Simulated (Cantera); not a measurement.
Charge: 1 mol Ti(NMe₂)₄, 16 mol NH₃, at 1877 °C and 0.0170 bar.

Method: chemical equilibrium by Gibbs-energy minimisation in Cantera with the NASA 1993 tables (ideal gas, pure condensed phases). Candidate condensed phases: C, C₆H₆, C₇H₈, C₈H₁₈, Ti, TiC, TiN; 93 gas species. The feed counts by its element totals alone. TiC: taken at fixed stoichiometry. Equilibrium is a limit: real reactors are often held back by kinetics, nucleation or transport.

Base state: H₂ 0.751, N₂ 0.209, H 0.0280, HCN 0.0101, C₂H₂ (acetylene) 0.00145, HNC 0.000740, CN 1.22e-5 (mole fractions); condensed: C(graphite) + TiC(s).

### Question
What changes in the equilibrium state with this change: temperature from 1877 °C to 1625 °C?

### Answer
```csv
species,before,after
H₂,0.751,0.776
N₂,0.209,0.215
H,0.0280,0.00529
HCN,0.0101,0.00394
CN,1.22e-5,4.94e-7
C₂H₂ (acetylene),0.00145,0.000292
HNC,0.000740,0.000184
"C(graphite), mol",6.36,6.78
"TiC(s), mol",1.000,1.00
```
